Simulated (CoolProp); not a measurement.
A single-stage vapour-compression cycle with the fluid: evaporating at 325.15 K (dew point), condensing at 394.15 K (bubble point), superheat 10 K, subcooling 5 K, compressor efficiency 0.65, no pressure losses. The same conditions are run with several fluids, on thermodynamics alone (safety and materials aside).

Computed with CoolProp (reference Helmholtz-energy equation of state of each fluid (R11: Jacobsen 1992; ethanol: Schroeder 2014; 1-butene: Lemmon 2005; n-hexane: Thol 2019; R245ca: Zhou 2016; ammonia: Gao 2020)).

Rank R11, ethanol, 1-butene, n-hexane, R245ca, ammonia by cooling COP, highest first.

ethanol (2.59), R11 (2.35), n-hexane (2.16), R245ca (2.01), ammonia (1.95), 1-butene (1.86)

```tsv
fluid	pressure ratio	discharge temperature (K)	refrigerating effect (kJ/kg)	volumetric capacity (kJ/m³)
R11	5.04	426.8	115	1510
ethanol	13.6	491.9	712	386
1-butene	4.18	410.4	170	2460
n-hexane	7.05	394.2	202	374
R245ca	5.72	400.5	102	1350
ammonia	4.33	505.2	700	10900
```

The compression ends wet for: n-hexane.
